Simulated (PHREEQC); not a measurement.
Arsenic or selenium liquor (model solution)

Consider water at 15 °C with 0.00032 mol H3AsO3, 0.0042 mol H2SO4 and 0.098 mol NaCl per kg of water. Closed to the air; pH follows from the charge balance.

Equilibrium calculation in PHREEQC: ion-association model, wateq4f.dat.

Precipitation was switched off in this run.

Question: Estimate the pH.

Answer: pH 2.20.

Question: In which forms is S present?

Answer: SO4-2 71 %, HSO4- 17 %, NaSO4- 12 % of the S.
